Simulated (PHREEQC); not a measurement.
PHREEQC input (ion-association model, phreeqc.dat):

```
SOLUTION 1
  temp 25
  units mol/kgw
  pH 7 charge
  F 0.080576
  N(-3) 0.04
  Si 9.6e-05
END
```

Output (species under 1e-08 mol/kgw left out):

```
Initial solution 1.

-----------------------------Solution composition------------------------------

	Elements           Molality       Moles

	F                 8.058e-02   8.058e-02
	N(-3)             4.000e-02   4.000e-02
	Si                9.600e-05   9.600e-05

----------------------------Description of solution----------------------------

                                       pH  =   3.106      Charge balance
                                       pe  =   4.000
    Specific Conductance (µS/cm,  25°C)  = 4630
                        Density (g/cm³)  =   0.99811
                               Volume (L)  =   1.00419
                        Activity of water  =   0.998
                 Ionic strength (mol/kgw)  =   4.101e-02
                       Mass of water (kg)  =   1.000e+00
                 Total alkalinity (eq/kg)  =  -4.058e-02
                       Temperature (°C)  =  25.00
                  Electrical balance (eq)  =  -2.786e-16
 Percent error, 100*(Cat-|An|)/(Cat+|An|)  =  -0.00
                               Iterations  =  16
                                  Total H  = 1.112126e+02
                                  Total O  = 5.550622e+01

----------------------------Distribution of species----------------------------

                                               Log       Log       Log    mole V
   Species          Molality    Activity  Molality  Activity     Gamma  cm³/mol

   H+              9.095e-04   7.837e-04    -3.041    -3.106    -0.065      0.00
   H2O             5.551e+01   9.980e-01     1.744    -0.001     0.000     18.07
F             8.058e-02
   F-              3.596e-02   2.965e-02    -1.444    -1.528    -0.084     -1.15
   HF              3.452e-02   3.485e-02    -1.462    -1.458     0.004     12.50
   HF2-            4.762e-03   3.964e-03    -2.322    -2.402    -0.080     22.22
   SiF6-2          9.600e-05   4.702e-05    -4.018    -4.328    -0.310     43.22
N(-3)         4.000e-02
   NH4+            4.000e-02   3.262e-02    -1.398    -1.486    -0.089     18.10
   NH3             2.350e-08   2.372e-08    -7.629    -7.625     0.004     24.42
Si            9.600e-05
   SiF6-2          9.600e-05   4.702e-05    -4.018    -4.328    -0.310     43.22

------------------------------Saturation indices-------------------------------

  Phase               SI** log IAP   log K(298 K,   1 atm)

  Chalcedony       -9.37    -12.92   -3.55  SiO2
  H2(g)           -14.26    -17.36   -3.10  H2
  H2O(g)           -1.50     -0.00    1.50  H2O
  NH3(g)           -9.42     -7.62    1.80  NH3
  O2(g)           -54.77    -57.66   -2.89  O2
  Quartz           -8.94    -12.92   -3.98  SiO2
  SiO2(a)         -10.21    -12.92   -2.71  SiO2

**For a gas, SI = log10(fugacity). Fugacity = pressure * phi / 1 atm.
  For ideal gases, phi = 1.
```

Precipitation was switched off in this run. Species that the database lacks are ignored. SiF6-2 is the database's only silicon fluoride. Rows of some solids may be left out of the saturation table. The pe isn't typed and stays at its default of 4, so the indices of metals, sulfur and redox gases mean little. The printed conductance leaves out ions that have no diffusion coefficient in the database.
